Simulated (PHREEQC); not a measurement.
A made-up water analysis in mg/L, 25 °C, pH 7.03, pe 10.8: Na 23; K 3.63; Ca 13.4; Mg 4.63; Cl 26.6; S(6) as SO4 27.3; Alkalinity as HCO3 52.7; Si as SiO2 1.27; F 0.144; Ni 0.095; O(0) (dissolved oxygen) 0.355; Ba 2.75.

Valence states are taken as typed.

Computed with PHREEQC (ion-association model, wateq4f.dat).

```
quantity                before     after
--------------------  --------  --------
CO2 (mol/kgw)         0.000169  0.000149
Ba+2 (mol/kgw)         1.84e-5   1.83e-5
CaSO4 (mol/kgw)        1.06e-5   1.17e-5
MgSO4 (mol/kgw)        7.07e-6   9.79e-6
CaHCO3+ (mol/kgw)      2.77e-6   3.24e-6
BaSO4 (mol/kgw)        1.52e-6   1.48e-6
SI of Quartz (SiO2)      -0.69     -0.91
SI of Barite (BaSO4)     +1.45     +1.24
```

Task: Which change was made?
A) Si from 1.27 to 3.81 mg/L
B) temperature from 25 to 40 °C at the same typed pH
C) Ba from 2.75 to 1.38 mg/L
D) pH from 7.03 to 7.53 at the same alkalinity

Result: B, temperature from 25 to 40 °C at the same typed pH

No solid was allowed to form. Some of these states are supersaturated (in Barite, for instance). Constants without temperature data keep their 25 °C values here. SiF6-2 is the database's only silicon fluoride. The database's nickel carbonate constants are estimates that later reviews lower a good deal.
